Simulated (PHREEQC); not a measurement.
Consider water at 25 °C with 0.052 mol/kgw BaCl2, 5.5e-05 mol/kgw Na2SO4 and 0.0075 mol/kgw KCl. Closed to the air; pH follows from the charge balance.

The numbers come from PHREEQC with the ion-association model, phreeqc.dat.

No solid was allowed to form.

### Question
What specific conductance does the model give?

### Answer
specific conductance 11500 µS/cm.

### Question
In which forms is S present?

### Answer
BaSO4 70 %, SO4-2 29 % of the S.

Saturation is exceeded, for instance for Barite; the values hold only as long as no solid forms.
